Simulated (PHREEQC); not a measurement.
PHREEQC input (ion-association model, wateq4f.dat):

```
SOLUTION 1
  temp 65
  units mol/kgw
  pH 7 charge
  F 0.021
  Cl 0.00024
  Ca 0.00012
END
```

Output:

```
Initial solution 1.

-----------------------------Solution composition------------------------------

	Elements           Molality       Moles

	Ca                1.200e-04   1.200e-04
	Cl                2.400e-04   2.400e-04
	F                 2.100e-02   2.100e-02

----------------------------Description of solution----------------------------

                                       pH  =   2.612      Charge balance
                                       pe  =   4.000
                        Activity of water  =   1.000
                 Ionic strength (mol/kgw)  =   2.946e-03
                       Mass of water (kg)  =   1.000e+00
                 Total alkalinity (eq/kg)  =  -2.100e-02
                       Temperature (°C)  =  65.00
                  Electrical balance (eq)  =   3.737e-15
 Percent error, 100*(Cat-|An|)/(Cat+|An|)  =   0.00
                               Iterations  =   8
                                  Total H  = 1.110334e+02
                                  Total O  = 5.550622e+01

----------------------------Distribution of species----------------------------

                                               Log       Log       Log    mole V
   Species          Molality    Activity  Molality  Activity     Gamma  cm³/mol

   H+              2.594e-03   2.445e-03    -2.586    -2.612    -0.026      0.00
   OH-             5.250e-11   4.920e-11   -10.280   -10.308    -0.028     (0)
   H2O             5.551e+01   9.996e-01     1.744    -0.000     0.000     18.37
Ca            1.200e-04
   Ca+2            1.157e-04   8.997e-05    -3.937    -4.046    -0.109     (0)
   CaF+            4.274e-06   4.015e-06    -5.369    -5.396    -0.027     (0)
   CaOH+           6.496e-15   6.104e-15   -14.187   -14.214    -0.027     (0)
Cl            2.400e-04
   Cl-             2.400e-04   2.250e-04    -3.620    -3.648    -0.028     (0)
F             2.100e-02
   HF              1.786e-02   1.787e-02    -1.748    -1.748     0.000     (0)
   F-              2.402e-03   2.251e-03    -2.620    -2.648    -0.028     (0)
   HF2-            1.886e-04   1.768e-04    -3.724    -3.753    -0.028     (0)
   H2F2            1.774e-04   1.775e-04    -3.751    -3.751     0.000     (0)
   CaF+            4.274e-06   4.015e-06    -5.369    -5.396    -0.027     (0)
H(0)          5.954e-17
   H2              2.977e-17   2.979e-17   -16.526   -16.526     0.000     (0)
O(0)          0.000e+00
   O2              0.000e+00   0.000e+00   -47.947   -47.947     0.000     (0)

------------------------------Saturation indices-------------------------------

  Phase               SI** log IAP   log K(338 K,   1 atm)

  Fluorite          0.93     -9.34  -10.28  CaF2
  H2(g)           -13.22    -16.53   -3.30  H2
  H2O(g)           -0.60     -0.00    0.60  H2O
  O2(g)           -44.87    -47.95   -3.08  O2
  Portlandite     -18.93      1.18   20.11  Ca(OH)2

**For a gas, SI = log10(fugacity). Fugacity = pressure * phi / 1 atm.
  For ideal gases, phi = 1.
```

No solid was allowed to form. Saturation is exceeded, for instance for Fluorite; the values hold only as long as no solid forms. Complexes and solids missing from the database can't appear. At this temperature some constants are extrapolated from 25 °C, and those without enthalpy data are left unchanged. Rows of some solids may be left out of the saturation table. The pe isn't typed and stays at its default of 4, so the indices of metals, sulfur and redox gases mean little. Solids whose constants lack an enthalpy keep their 25 °C log K in the table.
